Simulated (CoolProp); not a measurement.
A simple Rankine cycle with acetone: condensing at 308.15 K, boiler at 1.86 MPa, turbine inlet 464.6 K, turbine efficiency 0.9, pump efficiency 0.6, no recuperator. Each further row changes one setting.

Computed with CoolProp (reference Helmholtz-energy equation of state, Lemmon 2006). It is a short technical equation, of lower accuracy than the large ones.

```csv
case,thermal efficiency (%),net work (kJ/kg),heat in (kJ/kg),turbine exit temperature (K),volume ratio over the turbine
as stated,22.4,(withheld),702,322.3,(withheld)
turbine inlet 484.6 K,(withheld),171,750,345.4,35.5
condensing temperature 300.15 K,23.6,170,719,312.3,49.5
boiler pressure 1.3 MPa,21.2,154,728,342.4,24.3
turbine efficiency 0.8,19.9,140,702,334.6,38.1
```

**Question.** Complete the blanks.

**Answer.** 
- as stated, net work (kJ/kg): 158
- as stated, volume ratio over the turbine: 36.6
- turbine inlet 484.6 K, thermal efficiency (%): 22.9
